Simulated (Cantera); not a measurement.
Charge: 1 mol C2F6, 0.11 mol CH4, 0.33 mol H2, at 3250 K and 2700 Pa.

Cantera equilibrium calculation (NASA polynomials, part measured and part estimated; ideal gas, pure solids and liquids). Candidate condensed phases: C, C6H6, C7H8, C8H18; 95 gas species. The feed counts by its element totals alone. The numbers say what is thermodynamically allowed, not how fast it happens.

Base state: F 0.640, HF 0.160, CF 0.0911, C3 0.0600, CF2 0.0164, C 0.0129, H 0.00899, C2 0.00837 (mole fractions); condensed: gas only.

What changes in the equilibrium state with this change: H2 from 0.33 to 11 mol?


| species | before | after |
|---|---|---|
| H | 0.00899 | 0.588 |
| HF | 0.160 | 0.261 |
| H2 | 2.12e-5 | 0.0907 |
| F | 0.640 | 0.0159 |
| CF2 | 0.0164 | 7.09e-6 |
| CF | 0.0911 | 0.00159 |
| C3 | 0.0600 | 0.0205 |
| C | 0.0129 | 0.00900 |
| CF3 | 1.38e-5 | <1e-9 |
| C2F2 | 1.35e-5 | 4.10e-9 |
| CH2 | 3.66e-9 | 1.10e-5 |
| C2H2 (vinylidene) | 8.04e-9 | 1.68e-5 |
